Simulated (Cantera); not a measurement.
Input: 1 mol TEOS, a varied amount of O2, at 20.3 Torr.

These are equilibrium values from Cantera (NASA tables, ideal gas, pure condensed phases), not measurements of a reactor. Candidate condensed phases: C, C6H6, C7H8, C8H18, H2O, Si, SiC, SiO2; 123 gas species. The feed counts by its element totals alone. Mutual solubility and eutectic melting of coexisting phases are not modelled. The tables hold silica as quartz up to 1696 K and as liquid above; real silica turns to tridymite and cristobalite and melts near 1996 K. The numbers say what is thermodynamically allowed, not how fast it happens.

What condenses at these points (T in °C, n(O2) in mol): (1150, 0.07); (850, 10); (1250, 2.9); (750, 0.24); (1450, 2.9); (1550, 10); (1350, 1.6); (1450, 0.84)?


| T (°C) | n(O2) in mol | condensed phases | Si condensed (%) |
|---|---|---|---|
| 1150 | 0.07 | C + SiC + SiO2 | 99.6 |
| 850 | 10 | SiO2 | 100.0 |
| 1250 | 2.9 | SiC + SiO2 | 93.5 |
| 750 | 0.24 | C + SiO2 | 100.0 |
| 1450 | 2.9 | SiO2 | 78.3 |
| 1550 | 10 | SiO2 | 100.0 |
| 1350 | 1.6 | SiC | 90.0 |
| 1450 | 0.84 | C + SiC | 97.5 |
